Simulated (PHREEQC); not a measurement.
PHREEQC input (ion-association model, phreeqc.dat):

```
SOLUTION 1
  temp 2.2
  units mg/L
  pH 2.31
  pe 9.4
  Na 2390
  K 197
  Ca 362
  Mg 108
  Cl 1560 charge
  S(6) 7790 as SO4
  Fe(3) 1370
END
```

Output (species under 1e-08 mol/kgw left out):

```
Initial solution 1.

-----------------------------Solution composition------------------------------

	Elements           Molality       Moles

	Ca                9.158e-03   9.158e-03
	Cl                5.947e-02   5.947e-02  Charge balance
	Fe(3)             2.487e-02   2.487e-02
	K                 5.109e-03   5.109e-03
	Mg                4.504e-03   4.504e-03
	Na                1.054e-01   1.054e-01
	S(6)              8.222e-02   8.222e-02

----------------------------Description of solution----------------------------

                                       pH  =   2.310
                                       pe  =   9.400
    Specific Conductance (µS/cm,   2°C)  = 7736
                        Density (g/cm³)  =   1.01309
                               Volume (L)  =   1.00141
                        Activity of water  =   0.996
                 Ionic strength (mol/kgw)  =   2.073e-01
                       Mass of water (kg)  =   1.000e+00
                 Total alkalinity (eq/kg)  =  -6.120e-02
                       Temperature (°C)  =   2.20
                  Electrical balance (eq)  =  -1.089e-10
 Percent error, 100*(Cat-|An|)/(Cat+|An|)  =  -0.00
                               Iterations  =  10
                                  Total H  = 1.110243e+02
                                  Total O  = 5.583534e+01

----------------------------Distribution of species----------------------------

                                               Log       Log       Log    mole V
   Species          Molality    Activity  Molality  Activity     Gamma  cm³/mol

   H+              6.111e-03   4.898e-03    -2.214    -2.310    -0.096      0.00
   H2O             5.551e+01   9.956e-01     1.744    -0.002     0.000     18.02
Ca            9.158e-03
   Ca+2            5.812e-03   1.920e-03    -2.236    -2.717    -0.481    -18.03
   CaSO4           3.234e-03   3.392e-03    -2.490    -2.470     0.021      6.24
   CaHSO4+         1.118e-04   8.414e-05    -3.952    -4.075    -0.123     (0)
Cl            5.947e-02
   Cl-             5.901e-02   4.252e-02    -1.229    -1.371    -0.142     17.03
   FeCl+2          3.408e-04   1.040e-04    -3.467    -3.983    -0.515     (0)
   FeCl2+          5.815e-05   4.322e-05    -4.235    -4.364    -0.129     (0)
   FeCl3           1.752e-07   1.838e-07    -6.756    -6.736     0.021     (0)
Fe(3)         2.487e-02
   FeSO4+          1.810e-02   1.345e-02    -1.742    -1.871    -0.129     (0)
   Fe(SO4)2-       4.246e-03   3.196e-03    -2.372    -2.495    -0.123     (0)
   Fe+3            1.299e-03   1.772e-04    -2.886    -3.752    -0.865     (0)
   FeHSO4+2        6.079e-04   1.951e-04    -3.216    -3.710    -0.494     (0)
   FeCl+2          3.408e-04   1.040e-04    -3.467    -3.983    -0.515     (0)
   FeOH+2          1.781e-04   5.437e-05    -3.749    -4.265    -0.515     (0)
   FeCl2+          5.815e-05   4.322e-05    -4.235    -4.364    -0.129     (0)
   Fe2(OH)2+4      2.080e-05   2.207e-07    -4.682    -6.656    -1.974     (0)
   Fe(OH)2+        1.911e-06   1.435e-06    -5.719    -5.843    -0.125     (0)
   Fe3(OH)4+5      7.850e-07   6.454e-10    -6.105    -9.190    -3.085     (0)
   FeCl3           1.752e-07   1.838e-07    -6.756    -6.736     0.021     (0)
K             5.109e-03
   K+              4.855e-03   3.481e-03    -2.314    -2.458    -0.145      8.25
   KSO4-           2.533e-04   1.901e-04    -3.596    -3.721    -0.125     33.33
Mg            4.504e-03
   Mg+2            3.005e-03   1.059e-03    -2.522    -2.975    -0.453    -20.15
   MgSO4           1.499e-03   1.572e-03    -2.824    -2.803     0.021      4.56
Na            1.054e-01
   Na+             1.003e-01   7.557e-02    -0.999    -1.122    -0.123     -2.59
   NaSO4-          5.159e-03   3.873e-03    -2.287    -2.412    -0.125     17.37
S(6)          8.222e-02
   SO4-2           3.993e-02   1.196e-02    -1.399    -1.922    -0.524     10.60
   FeSO4+          1.810e-02   1.345e-02    -1.742    -1.871    -0.129     (0)
   NaSO4-          5.159e-03   3.873e-03    -2.287    -2.412    -0.125     17.37
   HSO4-           4.843e-03   3.645e-03    -2.315    -2.438    -0.123     38.06
   Fe(SO4)2-       4.246e-03   3.196e-03    -2.372    -2.495    -0.123     (0)
   CaSO4           3.234e-03   3.392e-03    -2.490    -2.470     0.021      6.24
   MgSO4           1.499e-03   1.572e-03    -2.824    -2.803     0.021      4.56
   FeHSO4+2        6.079e-04   1.951e-04    -3.216    -3.710    -0.494     (0)
   KSO4-           2.533e-04   1.901e-04    -3.596    -3.721    -0.125     33.33
   CaHSO4+         1.118e-04   8.414e-05    -3.952    -4.075    -0.123     (0)

------------------------------Saturation indices-------------------------------

  Phase               SI** log IAP   log K(275 K,   1 atm)

  Fe(OH)3(a)       -1.72      3.17    4.89  Fe(OH)3
  Goethite          3.30      3.17   -0.12  FeOOH
  Gypsum           -0.03     -4.64   -4.61  CaSO4:2H2O
  H2(g)           -23.44    -26.46   -3.02  H2
  H2O(g)           -2.14     -0.00    2.14  H2O
  Halite           -4.04     -2.49    1.55  NaCl
  Hematite          8.49      6.35   -2.14  Fe2O3
  Jarosite-K        3.60     -3.71   -7.31  KFe3(SO4)2(OH)6
  O2(g)           -44.74    -47.42   -2.68  O2
  Sylvite          -4.61     -3.83    0.78  KCl

**For a gas, SI = log10(fugacity). Fugacity = pressure * phi / 1 atm.
  For ideal gases, phi = 1.
```

No solid was allowed to form. Saturation is exceeded, for instance for Jarosite-K, Hematite (slow to form); the values hold only as long as no solid forms. Species that the database lacks are ignored. At this temperature some constants are extrapolated from 25 °C, and those without enthalpy data are left unchanged. Rows of some solids may be left out of the saturation table. The printed conductance leaves out ions that have no diffusion coefficient in the database. Solids whose constants lack an enthalpy keep their 25 °C log K in the table.
